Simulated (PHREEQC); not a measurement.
Make-up at 25 °C: 0.3 mol KCl, 0.0032 mol NaHCO3 and 1.5e-06 mol H4SiO4 per kg of water. Closed to the air; pH follows from the charge balance.

All values are PHREEQC results (ion-association model, phreeqc.dat), not measurements.

### Question
Give the saturation index SI = log(IAP/K) of SiO2(a) (SiO2), Chalcedony (SiO2), Halite (NaCl), Sylvite (KCl), before anything precipitates. Which could form?

### Answer
SiO2(a) -3.08; Chalcedony -2.24; Halite -4.89; Sylvite -2.28. All of them are undersaturated. (pH 8.03.)

A positive SI says that a solid can form, not how fast.
